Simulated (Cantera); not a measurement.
A closed system holds: 1 mol Ti(NMe2)4, 0.11 mol O2, equilibrated at 1523 K and 100 Torr.

These are equilibrium values from Cantera (NASA tables, ideal gas, pure condensed phases), not measurements of a reactor. Candidate condensed phases: C, C6H6, C7H8, C8H18, H2O, Ti, TiC, TiN, TiO, TiO2, Ti2O3, Ti3O5, Ti4O7; 139 gas species. The feed counts by its element totals alone. TiN: taken at fixed stoichiometry. The numbers say what is thermodynamically allowed, not how fast it happens.

Base state: H2 0.874, N2 0.109, CO 0.0160, HCN 0.000383, CH4 0.000235, H 5.92e-5, C2H2 (acetylene) 1.03e-5 (mole fractions); condensed: C(graphite) + TiN(s).

Question: What changes in the equilibrium state with this change: O2 from 0.11 to 0.17 mol?

Answer: 
```tsv
species	before	after
H2	0.874	0.867
N2	0.109	0.108
CO	0.0160	0.0246
CH4	0.000235	0.000231
HCN	0.000383	0.000380
C(graphite), mol	7.77	7.65
TiN(s), mol	1.00	1.00
```

Question: What changes in the equilibrium state with this change: Ti(NMe2)4 replaced by TiCl4?

Answer: 
```csv
species,before,after
TiCl4,0,0.772
Cl2,0,0.154
Cl,0,0.0732
H2,0.874,0
N2,0.109,0
CO,0.0160,0
TiCl3,0,0.000547
HCN,0.000383,0
CH4,0.000235,0
"C(graphite), mol",7.77,0
"TiN(s), mol",1.00,0
"TiO2(rutile), mol",0,0.110
```
Further candidate phases: TiCl2, TiCl3, TiCl4.
